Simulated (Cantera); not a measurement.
Cantera with NASA thermochemical tables; ideal gases at 1 bar, condensed phases pure. Values are per mole of reaction as written; species without (g) are pure solids or liquids, kept so even where they would boil at 1 bar. VO: taken at fixed stoichiometry.

Task: Between 548 and 848 K, where is each reaction favourable under standard conditions?
- V + H2O(g) = VO + H2(g)

Result: 
- V + H2O(g) = VO + H2(g): ΔG° is -165 kJ at 548 K and -155 kJ at 848 K; it stays negative (K > 1). ΔH° is -180 kJ and ΔS° -29 J/K at 848 K.
